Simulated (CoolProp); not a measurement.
The fluid at 298.15 K and 0.793 MPa flows at 1.7 m/s in a round tube of 6 mm bore and 15 µm roughness, fully developed (64/Re and Nu = 3.66 if laminar; Colebrook and Gnielinski if turbulent). The same conditions are run with several fluids, on thermodynamics alone (safety and materials aside).

Values from CoolProp's reference Helmholtz-energy equation of state of each fluid (ammonia: Gao 2020; methane: Setzmann 1991; CHF3 (R23): Penoncello 2003; CF4 (R14): Platzer 1990; R13: Platzer 1990). The equations of Platzer and Polt are older, rougher fits.

Question: Rank ammonia, methane, CHF3 (R23), CF4 (R14), R13 by Reynolds number, highest first.

Answer: R13 (25500), CF4 (R14) (16800), CHF3 (R23) (16300), ammonia (6170), methane (4700)

```tsv
fluid	Darcy friction factor	pressure drop (Pa/m)	heat-transfer coefficient (W/(m² K))	mass flow (kg/h)
ammonia	0.0382	55.0	110	1.04
methane	0.0407	51.0	96.3	0.900
CHF3 (R23)	0.0316	182	134	4.13
CF4 (R14)	0.0315	220	149	5.02
R13	0.0297	258	171	6.26
```

Transport values come from each fluid's own correlations; those of CF4 (R14), R13 are estimates that may be off by 10 % or more.
